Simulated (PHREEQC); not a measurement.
Part of a PHREEQC output (ion-association model, wateq4f.dat) (species under 1e-09 mol/kgw left out):

```
Initial solution 1.

-----------------------------Solution composition------------------------------

	Elements           Molality       Moles

	Cu(2)             4.600e-03   4.600e-03
	N(5)              9.200e-03   9.200e-03
	Na                7.400e-04   7.400e-04
	S(6)              5.737e-02   5.737e-02

----------------------------Description of solution----------------------------

                                       pH  =   1.215      Charge balance
                                       pe  =   4.000
                        Activity of water  =   0.998
                 Ionic strength (mol/kgw)  =   9.957e-02
                       Mass of water (kg)  =   1.000e+00
                 Total alkalinity (eq/kg)  =  -1.140e-01
                       Temperature (°C)  =  20.00
                  Electrical balance (eq)  =   1.887e-11
 Percent error, 100*(Cat-|An|)/(Cat+|An|)  =   0.00
                               Iterations  =   8
                                  Total H  = 1.111264e+02
                                  Total O  = 5.576330e+01

----------------------------Distribution of species----------------------------

                                               Log       Log       Log    mole V
   Species          Molality    Activity  Molality  Activity     Gamma  cm³/mol

   H+              7.374e-02   6.096e-02    -1.132    -1.215    -0.083      0.00
   H2O             5.551e+01   9.975e-01     1.744    -0.001     0.000     18.05
Cu(2)         4.600e-03
   Cu+2            3.156e-03   1.274e-03    -2.501    -2.895    -0.394     (0)
   CuSO4           1.444e-03   1.477e-03    -2.840    -2.830     0.010     (0)
N(5)          9.200e-03
   NO3-            9.200e-03   6.950e-03    -2.036    -2.158    -0.122     (0)
Na            7.400e-04
   Na+             7.196e-04   5.645e-04    -3.143    -3.248    -0.105     (0)
   NaSO4-          2.040e-05   1.612e-05    -4.690    -4.793    -0.102     (0)
S(6)          5.737e-02
   HSO4-           4.026e-02   3.133e-02    -1.395    -1.504    -0.109     (0)
   SO4-2           1.564e-02   5.883e-03    -1.806    -2.230    -0.425     (0)
   CuSO4           1.444e-03   1.477e-03    -2.840    -2.830     0.010     (0)
   NaSO4-          2.040e-05   1.612e-05    -4.690    -4.793    -0.102     (0)

------------------------------Saturation indices-------------------------------

  Phase               SI** log IAP   log K(293 K,   1 atm)

  Antlerite       -14.35     -6.06    8.29  Cu3(OH)4SO4
  Brochantite     -21.87     -6.53   15.34  Cu4(OH)6SO4
  Chalcanthite     -2.47     -5.13   -2.66  CuSO4:5H2O
  Cu(OH)2          -9.30     -0.47    8.83  Cu(OH)2
  Cu2(OH)3NO3     -13.76     -4.31    9.46  Cu2(OH)3NO3
  CuOCuSO4        -17.57     -5.59   11.97  CuO:CuSO4
  CuSO4            -8.36     -5.13    3.24  CuSO4
  H2(g)           -10.43    -13.56   -3.13  H2
  H2O(g)           -1.64     -0.00    1.64  H2O
  Langite         -23.81     -6.53   17.29  Cu4(OH)6SO4:H2O
  Mirabilite       -7.39     -8.74   -1.35  Na2SO4:10H2O
  O2(g)           -64.05    -66.91   -2.85  O2
  Tenorite         -8.28     -0.47    7.81  CuO
  Thenardite       -8.56     -8.73   -0.17  Na2SO4

**For a gas, SI = log10(fugacity). Fugacity = pressure * phi / 1 atm.
  For ideal gases, phi = 1.
```

**Question.** What share of the S does its main species hold, and what mean charge does dissolved S carry?

**Answer.** HSO4- holds 70 % of the S; over all its species the charge per S is -1.25.

This is a speciation only: nothing precipitates in the calculation. Rows of some solids may be left out of the saturation table. The pe isn't typed and stays at its default of 4, so the indices of metals, sulfur and redox gases mean little.
